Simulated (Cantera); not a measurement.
## Adiabatic ignition

An adiabatic, constant-volume homogeneous reactor starts with C₂H₄ : O₂ : N₂ = 1 : 1.88 : 10.9 (molar parts), at 1148 K and 1.10 bar.

Cantera simulation using GRI-Mech 3.0 (53 species, 325 reactions); the numbers are that mechanism's predictions, not measurements. GRI-Mech 3.0 was tuned for natural gas; its chemistry of ethylene as a main component is partial and can be far from experiment.

| t (s) | T (K) | P (bar) | x C₂H₄ | x O₂ | x CH₃ | x CO₂ | x CO | x HO₂ | x OH |
|---|---|---|---|---|---|---|---|---|---|
| 1.00e-6 | 1148 | 1.10 | 0.0726 | 0.136 | <1e-12 | <1e-12 | <1e-12 | <1e-12 | <1e-12 |
| 2.40e-6 | 1148 | 1.10 | 0.0726 | 0.136 | <1e-12 | <1e-12 | <1e-12 | <1e-12 | <1e-12 |
| 5.75e-6 | 1148 | 1.10 | 0.0726 | 0.136 | <1e-12 | <1e-12 | <1e-12 | <1e-12 | <1e-12 |
| 1.38e-5 | 1148 | 1.10 | 0.0726 | 0.136 | <1e-12 | <1e-12 | 1.33e-12 | 1.74e-12 | <1e-12 |
| 3.31e-5 | 1148 | 1.10 | 0.0726 | 0.136 | 2.34e-12 | <1e-12 | 4.85e-12 | 6.81e-12 | <1e-12 |
| 7.94e-5 | 1148 | 1.10 | 0.0726 | 0.136 | 7.35e-12 | <1e-12 | 1.68e-11 | 2.40e-11 | <1e-12 |
| 0.000190 | 1148 | 1.10 | 0.0726 | 0.136 | 2.45e-11 | <1e-12 | 6.69e-11 | 9.54e-11 | <1e-12 |
| 0.000457 | 1148 | 1.10 | 0.0726 | 0.136 | 1.26e-10 | <1e-12 | 4.38e-10 | 6.14e-10 | <1e-12 |
| 0.00110 | 1148 | 1.10 | 0.0726 | 0.136 | 2.85e-9 | <1e-12 | 1.14e-8 | 1.57e-8 | 1.47e-11 |
| 0.00263 | 2675 | 2.80 | <1e-12 | 0.000470 | 2.18e-12 | 0.0290 | 0.104 | 3.11e-7 | 0.00445 |
| 0.00630 | 2701 | 2.82 | <1e-12 | 0.000265 | 3.67e-12 | 0.0288 | 0.105 | 1.83e-7 | 0.00344 |
| 0.0151 | 2701 | 2.82 | <1e-12 | 0.000265 | 3.67e-12 | 0.0288 | 0.105 | 1.83e-7 | 0.00344 |
| 0.0362 | 2701 | 2.82 | <1e-12 | 0.000265 | 3.67e-12 | 0.0288 | 0.105 | 1.83e-7 | 0.00344 |
| 0.0869 | 2701 | 2.82 | <1e-12 | 0.000265 | 3.67e-12 | 0.0288 | 0.105 | 1.83e-7 | 0.00344 |
| 0.208 | 2701 | 2.82 | <1e-12 | 0.000265 | 3.67e-12 | 0.0288 | 0.105 | 1.83e-7 | 0.00344 |
| 0.500 | 2701 | 2.82 | <1e-12 | 0.000265 | 3.67e-12 | 0.0288 | 0.105 | 1.83e-7 | 0.00344 |
x: mole fraction; the columns are a selection and need not sum to one.

* **time of steepest temperature rise**: 2.51 ms
* **temperature at 0.500 s**: 2701 K
* **equilibrium temperature**: 2701 K
* **x(C₂H₄) at 0.500 s**: <1e-12 (gas-phase equilibrium <1e-12)
* **x(O₂) at 0.500 s**: 0.000265 (gas-phase equilibrium 0.000265)
* **x(CH₃) at 0.500 s**: 3.67e-12 (gas-phase equilibrium 4.19e-12)
